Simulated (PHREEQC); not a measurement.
KOH is added in steps, without added water, to 1 kg of water holding 0.2 mol/kgw HF, 0.0015 mol/kgw NH4HF2 and 4e-07 mol/kgw H4SiO4, at 65 °C. O2 is buffered at 0.21 atm. No CO2 enters from the air. No solid was allowed to form.

Base run: PHREEQC, ion-association model, wateq4f.dat. Each further column changes one thing. The table gives HF (mol/kgw).

| KOH added (mol) | base | H4SiO4 left out | temperature from 65 to 70 °C | HF left out | solids may form |
|---|---|---|---|---|---|
| 0 | 0.159 | 0.159 | 0.164 | 0.00125 | 0.159 |
| 0.01917 | 0.145 | 0.145 | 0.149 | 7.22e-11 | 0.145 |
| 0.03833 | 0.128 | 0.128 | 0.130 | 3.29e-11 | 0.128 |
| 0.0575 | 0.109 | 0.109 | 0.111 | 2.12e-11 | 0.109 |
| 0.06708 | 0.100 | 0.100 | 0.102 | 1.80e-11 | 0.100 |
| 0.08625 | 0.0828 | 0.0828 | 0.0839 | 1.38e-11 | 0.0828 |
| 0.1054 | 0.0660 | 0.0660 | 0.0667 | 1.11e-11 | 0.0660 |
| 0.1246 | 0.0502 | 0.0502 | 0.0507 | 9.33e-12 | 0.0502 |
| 0.1437 | 0.0357 | 0.0357 | 0.0360 | 8.02e-12 | 0.0357 |
| 0.1629 | 0.0225 | 0.0225 | 0.0226 | 7.02e-12 | 0.0225 |
| 0.1725 | 0.0164 | 0.0164 | 0.0165 | 6.61e-12 | 0.0164 |
| 0.1917 | 0.00523 | 0.00523 | 0.00525 | 5.91e-12 | 0.00523 |
| 0.2108 | 9.58e-9 | 9.57e-9 | 1.36e-8 | 5.34e-12 | 9.58e-9 |
| 0.23 | 2.77e-9 | 2.77e-9 | 3.93e-9 | 4.86e-12 | 2.77e-9 |

wateq4f.dat counts part of the HF as a dimer, H2F2, which phreeqc.dat doesn't know; its constant is uncertain. At this temperature some constants are extrapolated from 25 °C, and those without enthalpy data are left unchanged. SiF6-2 is the database's only silicon fluoride. Solids allowed in the column 'solids may form': Chalcedony.
